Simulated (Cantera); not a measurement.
Charge: 1 mol C2H4, 0.02 mol O2, 26 mol N2, equilibrated at 0.00300 bar.

Method: chemical equilibrium by Gibbs-energy minimisation in Cantera with the NASA 1993 tables (ideal gas, pure condensed phases). Candidate condensed phases: C, C6H6, C7H8, C8H18, H2O; 136 gas species. The numbers say what is thermodynamically allowed, not how fast it happens.

Task: At 1377 °C, list the 6 most abundant gas species with their mole fractions, and the condensed phases.

Result: N2 0.927, H2 0.0707, CO 0.00143, HCN 0.000707, H 0.000441, HNC 1.86e-5. Condensed: C(graphite).
